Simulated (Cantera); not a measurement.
Stirred combustor or abatement burner

A perfectly stirred reactor is fed with C2H4 : O2 : N2 = 1 : 2 : 7.52 (molar parts), equivalence ratio 1.5, at 1.01 bar; it is adiabatic with a 750 K inlet, and is followed from long to short residence time, starting on the burning branch (τ in s: 0.037, 0.018, 0.0089, 0.0043, 0.0021, 0.001, 0.00051, 0.00025, 0.00012, 6e-05, 2.9e-05, 1.4e-05).

Model: GRI-Mech 3.0 (53 species, 325 reactions), integrated in Cantera. GRI-Mech 3.0 was tuned for natural gas; its chemistry of ethylene as a main component is partial and can be far from experiment.

```tsv
τ (s)	T (K)	x C2H4	x O2	x H2O	x CH3	x HCO	x H2O2
0.037	2473	1.52e-6	0.000301	0.119	2.60e-6	1.78e-7	1.48e-8
0.018	2464	2.86e-6	0.000394	0.118	4.30e-6	2.55e-7	1.73e-8
0.0089	2451	5.18e-6	0.000540	0.117	6.67e-6	3.90e-7	2.06e-8
0.0043	2434	9.47e-6	0.000768	0.116	1.03e-5	6.45e-7	2.50e-8
0.0021	2415	1.73e-5	0.00109	0.115	1.60e-5	1.11e-6	3.00e-8
0.0010	2393	3.30e-5	0.00158	0.114	2.63e-5	2.02e-6	3.60e-8
0.00051	2373	6.10e-5	0.00224	0.113	4.35e-5	3.62e-6	4.26e-8
0.00025	2350	0.000122	0.00340	0.112	7.81e-5	6.95e-6	5.27e-8
0.00012	2318	0.000260	0.00561	0.111	0.000148	1.40e-5	7.28e-8
6.0e-5	2268	0.000575	0.00981	0.110	0.000279	2.83e-5	1.19e-7
2.9e-5	2158	0.00159	0.0199	0.106	0.000576	6.30e-5	2.84e-7
1.4e-5	750	0.0951	0.190	<1e-12	<1e-12	<1e-12	<1e-12
```
x: mole fraction; the columns are a selection and need not sum to one.
